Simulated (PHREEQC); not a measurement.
# Sulfide liquor: speciation

Dissolve 0.11 mol/kgw NaHS, 0.00042 mol/kgw NaCl and 0.0054 mol/kgw NaAsO2 at 25 °C. Closed to the air; pH follows from the charge balance.

Computed with PHREEQC (ion-association model, wateq4f.dat).

No solid was allowed to form.

Task: What pH, ionic strength does the model give?

Result: pH 11.46; ionic strength 0.123 mol/kgw.

Task: In which forms is As present?

Result: AsS(OH)(HS)- 99 %, H2AsO3- 1.1 % of the As.

Complexes and solids missing from the database can't appear. With this much S-2 the pH rests on the database's HS-/S-2 constant; if that pK is higher, the solution is more alkaline. The database's pK near 12.9 for HS-/S-2 is now thought far too low, so its S-2 is overstated. The polysulfide entries of wateq4f.dat were taken out for this run.
